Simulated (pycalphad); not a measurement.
**Phase fractions of Al-1.357Si-0.2858C (wt.%)**

Source of the numbers: pycalphad with the COST 507 light-alloy database (1999); pressure 1 atm. The data set is of 1999 and partly superseded. Phase fractions are per mole of atoms.

```
T (°C)  LIQUID  AL4C3  AL8SIC7  FCC_A1  AL4SIC4  DIAMOND_A4
------  ------  -----  -------  ------  -------  ----------
1577     0.997  0.003        -       -        -           -
1527     0.993  0.007        -       -        -           -
1477     0.990  0.010        -       -        -           -
1427     0.988  0.012        -       -        -           -
1377     0.987  0.013        -       -        -           -
1327     0.986  0.014        -       -        -           -
1277     0.986  0.014        -       -        -           -
1227     0.985  0.015        -       -        -           -
1177     0.985  0.015        -       -        -           -
1127     0.985  0.015        -       -        -           -
1077     0.985  0.015        -       -        -           -
1027     0.985  0.015        -       -        -           -
977      0.985  0.015        -       -        -           -
927      0.985  0.015        -       -        -           -
877      0.985  0.015        -       -        -           -
827      0.985  0.015        -       -        -           -
777      0.985  0.015        -       -        -           -
727      0.985  0.015        -       -        -           -
677      0.985      -    0.015       -        -           -
627      0.138      -    0.015   0.847        -           -
577          -      -        -   0.986    0.014           -
527          -      -        -   0.984    0.014       0.002
477          -      -        -   0.980    0.014       0.005
427          -      -        -   0.978    0.014       0.008
377          -      -    0.015   0.975        -       0.010
327          -      -    0.015   0.974        -       0.011
277          -      -    0.015   0.974        -       0.012
227          -      -    0.015   0.973        -       0.012
```

Database names, with the compositions (at.%) that they take in these runs: AL4C3: Al 57 C 43; AL8SIC7: Al 50 C 44 Si 6; AL4SIC4: Al 44 C 44 Si 11. FCC_A1 is fcc; DIAMOND_A4 is diamond (Si).
